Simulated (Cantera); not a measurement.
A closed system holds: 1 mol Fe, 23 mol CO, 0.39 mol NH3, at 1273 K and 255 Torr.

Method: chemical equilibrium by Gibbs-energy minimisation in Cantera with the NASA 1993 tables (ideal gas, pure condensed phases). Candidate condensed phases: C, C6H6, C7H8, C8H18, Fe, Fe(CO)5, FeO, Fe(OH)2, Fe(OH)3, Fe2O3, Fe3O4, H2O; 140 gas species. Condensed phases not in the tables: cementite and carbon dissolved in iron. Equilibrium is a limit: real reactors are often held back by kinetics, nucleation or transport.

Base state: CO 0.965, H2 0.0246, N2 0.00822, CO2 0.00227, H2O 9.58e-5 (mole fractions); condensed: C(graphite) + Fe(γ).

Problem. What changes in the equilibrium state with this change: temperature from 1273 K to 1125 K?

Solution. 
```tsv
species	before	after
CO	0.965	0.949
H2	0.0246	0.0245
CO2	0.00227	0.0179
H2O	9.58e-5	0.000509
N2	0.00822	0.00835
C(graphite), mol	0.0561	0.429
Fe(γ), mol	1.00	0
Fe(α), mol	0	1.00
```

Problem. What changes in the equilibrium state with this change: NH3 from 0.39 to 6.7 mol?

Solution. 
```json
[
 {"species": "CO", "before": "0.965", "after": "0.630"},
 {"species": "H2", "before": "0.0246", "after": "0.275"},
 {"species": "N2", "before": "0.00822", "after": "0.0922"},
 {"species": "CH4", "before": "1.93e-6", "after": "0.000242"},
 {"species": "HCN", "before": "2.27e-6", "after": "2.54e-5"},
 {"species": "C(graphite), mol", "before": "0.0561", "after": "0.0511"},
 {"species": "Fe(γ), mol", "before": "1.00", "after": "1.00"}
]
```
